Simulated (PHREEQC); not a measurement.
Solution (50 °C): 1.5 mmol/kgw NH4HF2, 50 mmol/kgw H2SiF6, 15 mmol/kgw H3BO3 and 0.91 mmol/kgw HCl. It is in equilibrium with CO2 at log p = 0 (atm). Otherwise closed; pH follows from the charge balance.

All values are PHREEQC results (ion-association model, wateq4f.dat), not measurements.

Question: Give the saturation index SI = log(IAP/K) of SiO2(a) (SiO2), Chalcedony (SiO2), Quartz (SiO2), before anything precipitates. Which could form?

Answer: SiO2(a) +0.52; Chalcedony +1.28; Quartz +1.64. Supersaturated: SiO2(a), Chalcedony, Quartz. (pH 1.13.)

Constants without temperature data keep their 25 °C values here. SiF6-2 is the database's only silicon fluoride. Real BF4- forms and hydrolyses slowly; the run takes it at equilibrium.
